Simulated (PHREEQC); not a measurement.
PHREEQC input (ion-association model, phreeqc.dat):

```
SOLUTION 1
  temp 25
  units mol/kgw
  pH 7 charge
  Si 0.0012
  F 0.0072
  N(-3) 0.0024
END
```

Output (species under 1e-10 mol/kgw left out):

```
Initial solution 1.

-----------------------------Solution composition------------------------------

	Elements           Molality       Moles

	F                 7.200e-03   7.200e-03
	N(-3)             2.400e-03   2.400e-03
	Si                1.200e-03   1.200e-03

----------------------------Description of solution----------------------------

                                       pH  =   3.244      Charge balance
                                       pe  =   4.000
    Specific Conductance (µS/cm,  25°C)  = 452
                        Density (g/cm³)  =   0.99718
                               Volume (L)  =   1.00308
                        Activity of water  =   1.000
                 Ionic strength (mol/kgw)  =   3.752e-03
                       Mass of water (kg)  =   1.000e+00
                 Total alkalinity (eq/kg)  =  -4.800e-03
                       Temperature (°C)  =  25.00
                  Electrical balance (eq)  =  -3.382e-12
 Percent error, 100*(Cat-|An|)/(Cat+|An|)  =  -0.00
                               Iterations  =  11
                                  Total H  = 1.110257e+02
                                  Total O  = 5.550804e+01

----------------------------Distribution of species----------------------------

                                               Log       Log       Log    mole V
   Species          Molality    Activity  Molality  Activity     Gamma  cm³/mol

   H+              6.062e-04   5.703e-04    -3.217    -3.244    -0.026      0.00
   H2O             5.551e+01   9.999e-01     1.744    -0.000     0.000     18.07
F             7.200e-03
   F-              1.508e-03   1.410e-03    -2.821    -2.851    -0.029     -1.29
   HF              1.205e-03   1.206e-03    -2.919    -2.919     0.000     12.50
   SiF6-2          7.454e-04   5.739e-04    -3.128    -3.241    -0.114     42.68
   HF2-            6.977e-06   6.529e-06    -5.156    -5.185    -0.029     22.09
N(-3)         2.400e-03
   NH4+            2.400e-03   2.241e-03    -2.620    -2.650    -0.030     17.99
   NH3             2.237e-09   2.239e-09    -8.650    -8.650     0.000     24.42
Si            1.200e-03
   SiF6-2          7.454e-04   5.739e-04    -3.128    -3.241    -0.114     42.68
   H4SiO4          4.546e-04   4.550e-04    -3.342    -3.342     0.000     52.08
   H3SiO4-         1.257e-10   1.176e-10    -9.901    -9.929    -0.029     28.00

------------------------------Saturation indices-------------------------------

  Phase               SI** log IAP   log K(298 K,   1 atm)

  Chalcedony        0.21     -3.34   -3.55  SiO2
  H2(g)           -14.54    -17.64   -3.10  H2
  H2O(g)           -1.50     -0.00    1.50  H2O
  NH3(g)          -10.45     -8.65    1.80  NH3
  O2(g)           -54.21    -57.10   -2.89  O2
  Quartz            0.64     -3.34   -3.98  SiO2
  SiO2(a)          -0.63     -3.34   -2.71  SiO2

**For a gas, SI = log10(fugacity). Fugacity = pressure * phi / 1 atm.
  For ideal gases, phi = 1.
```

No solid was allowed to form. Saturation is exceeded, for instance for Quartz (slow to form), Chalcedony (slow to form); the values hold only as long as no solid forms. SiF6-2 is the database's only silicon fluoride. Rows of some solids may be left out of the saturation table. The pe isn't typed and stays at its default of 4, so the indices of metals, sulfur and redox gases mean little. The printed conductance leaves out ions that have no diffusion coefficient in the database.
